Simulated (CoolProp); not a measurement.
A single-stage vapour-compression cycle with the fluid: evaporating at 211.15 K (dew point), condensing at 271.15 K (bubble point), superheat 10 K, subcooling 5 K, compressor efficiency 0.65, no pressure losses. The same conditions are run with several fluids, on thermodynamics alone (safety and materials aside).

Values from CoolProp's reference Helmholtz-energy equation of state of each fluid (R115: Lemmon 2016; hydrogen chloride: Thol 2018; R152A: Outcalt 1996; R410A: Lemmon 2003; CHF3 (R23): Penoncello 2003; dimethyl ether: Wu 2011). Blends and air are pseudo-pure fits.

Q: Rank R115, hydrogen chloride, R152A, R410A, CHF3 (R23), dimethyl ether by cooling COP, highest first.

A: dimethyl ether (1.87), R152A (1.86), R410A (1.78), R115 (1.75), hydrogen chloride (1.63), CHF3 (R23) (1.60)

```csv
fluid,pressure ratio,discharge temperature (K),refrigerating effect (kJ/kg),volumetric capacity (kJ/m³)
R115,12.9,302.1,87.5,240
hydrogen chloride,7.68,476.9,328,2200
R152A,18.6,372.7,281,135
R410A,13.1,373.6,212,490
CHF3 (R23),8.30,363.7,152,1760
dimethyl ether,17.4,371.6,396,143
```
